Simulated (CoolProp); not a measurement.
A single-stage vapour-compression cycle with the fluid: evaporating at 284.15 K (dew point), condensing at 310.15 K (bubble point), superheat 0 K, subcooling 0 K, compressor efficiency 0.8, no pressure losses. The same conditions are run with several fluids, on thermodynamics alone (safety and materials aside).

Model: reference Helmholtz-energy equation of state of each fluid (isobutane: Bücker 2006; R1234ze(E): Thol 2016; R1132(E): Akasaka 2024; diethyl ether: Thol 2014; R507A: Lemmon 2003; hydrogen sulfide: Lemmon 2006), in CoolProp. Blends and air are pseudo-pure fits.

```csv
fluid,cooling COP,pressure ratio,discharge temperature (K),refrigerating effect (kJ/kg),volumetric capacity (kJ/m³)
isobutane,7.69,2.15,311.1,280,1700
R1234ze(E),7.54,2.21,___,141,2400
R1132(E),7.13,___,___,___,6990
diethyl ether,7.93,2.73,310.9,317,414
R507A,___,2.00,___,112,5090
hydrogen sulfide,7.49,___,343.2,385,9110
```

Task: Fill in the missing entries.

Result: 
- R1234ze(E), discharge temperature (K): 312.3
- R1132(E), pressure ratio: 1.97
- R1132(E), discharge temperature (K): 324.0
- R1132(E), refrigerating effect (kJ/kg): 187
- R507A, cooling COP: 6.87
- R507A, discharge temperature (K): 315.8
- hydrogen sulfide, pressure ratio: 1.90
